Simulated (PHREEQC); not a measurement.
PHREEQC input (ion-association model, wateq4f.dat):

```
SOLUTION_MASTER_SPECIES
  An  An-  0  An  62.0  # stands for a non-complexing anion
SOLUTION_SPECIES
  An- = An-
    -log_k 0
    -gamma 3.0 0
PHASES
  Fix_H+
    H+ = H+
    -log_k 0
SOLUTION 1
  temp 25
  units mmol/kgw
  pH 7 charge
  Cl 0.114
  Cu(2) 0.029
  Ba 0.028
  Na 10
  An 10
END
SELECTED_OUTPUT 1
  -reset false
  -pH true
  -pe true
  -ionic_strength true
  -water true
  -totals Ba Cl Cu Na Cu(1) Cu(2)
  -molalities Hfo_wOH Hfo_wOH2+ Hfo_wO- Hfo_sOH Hfo_sOH2+ Hfo_sO- Hfo_sOHBa+2 Hfo_wOBa+ Hfo_sOCu+ Hfo_wOCu+
  -saturation_indices Tenorite Atacamite Halite
USER_PUNCH 1
  -headings sigma psi
  10 PUNCH EDL("sigma", "Hfo"), EDL("psi", "Hfo")
PRINT
  -reset false
USE solution 1
SURFACE 1
  Hfo_wOH 0.00292135 600 1.3
  Hfo_sOH 7.30337e-05
EQUILIBRIUM_PHASES 1
  Fix_H+ -3 HAn 10
    -force_equality true
  O2(g) -0.68 10
END
# ... the last block is repeated for the other 12 points of pH, with NaOH or the acid as the point needs
```

Selected output (columns that matter, 13 of 13 rows; pH added in front):

```
pH	mu	Ba	Cu	Na	m_Hfo_wOH	m_Hfo_wOH2+	m_Hfo_wO-	m_Hfo_sOH	m_Hfo_sOH2+	si_Tenorite	si_Atacamite	si_Halite	sigma	psi
3	0.012602	2.8e-05	2.8942e-05	0.01	0.00033041	0.00259	9.6564e-07	8.2548e-06	6.4706e-05	-6.3463	-11.786	-7.6246	0.32829	0.20088
3.67	0.011456	2.8e-05	2.8009e-05	0.01	0.00085173	0.0020614	8.062e-06	2.1055e-05	5.0959e-05	-5.0133	-9.7883	-7.6206	0.26042	0.19144
4.33	0.010931	2.8e-05	1.9496e-05	0.01	0.0014234	0.0014645	3.1693e-05	3.1837e-05	3.2756e-05	-3.8472	-8.1152	-7.6186	0.18239	0.17437
5	0.010576	2.7999e-05	4.0814e-06	0.01	0.0018584	0.00097648	8.1025e-05	3.4131e-05	1.7934e-05	-3.1843	-7.4585	-7.6173	0.11589	0.152
5.67	0.010362	2.7989e-05	3.2915e-07	0.01	0.0020988	0.00066412	0.00015194	3.6624e-05	1.1589e-05	-2.9387	-7.6369	-7.6164	0.068017	0.12539
6.33	0.010234	2.7878e-05	2.3179e-08	0.01	0.0021984	0.00049082	0.00022557	3.8124e-05	8.5119e-06	-2.8006	-8.0206	-7.6159	0.036998	0.095311
7	0.010151	2.6407e-05	3.0672e-09	0.01	0.0022305	0.00039687	0.00028719	3.7655e-05	6.6998e-06	-2.6991	-8.4873	-7.6156	0.01778	0.061508
7.67	0.010105	1.582e-05	2.5004e-09	0.010032	0.0022364	0.00033715	0.00033985	3.0549e-05	4.6054e-06	-2.5595	-8.8781	-7.614	0.0062596	0.026131
8.33	0.010128	2.8442e-06	3.4576e-09	0.010128	0.0022297	0.00029296	0.00038875	2.2096e-05	2.9032e-06	-2.4018	-9.2227	-7.61	-0.0021674	-0.0093801
9	0.010174	1.9971e-07	4.1215e-09	0.010222	0.0022162	0.00025733	0.00043727	2.0357e-05	2.3636e-06	-2.3241	-9.7373	-7.6062	-0.012014	-0.045838
9.67	0.010277	1.3448e-08	5.0226e-09	0.010388	0.0021833	0.00021175	0.0005157	1.9957e-05	1.9356e-06	-2.2381	-10.236	-7.5996	-0.027451	-0.08085
10.33	0.010567	1.2003e-09	6.9894e-09	0.010782	0.0020968	0.0001522	0.00066174	1.9186e-05	1.3927e-06	-2.095	-10.61	-7.5845	-0.05312	-0.11245
11	0.011624	1.5583e-10	1.2394e-08	0.012013	0.001882	8.6083e-05	0.00094257	1.7275e-05	7.9019e-07	-1.8485	-10.789	-7.5415	-0.096451	-0.14022
```

The database's constant for dissolved Cu(OH)2 is higher than later reviews accept. The oxide is taken as insoluble; below pH 4 it would dissolve.
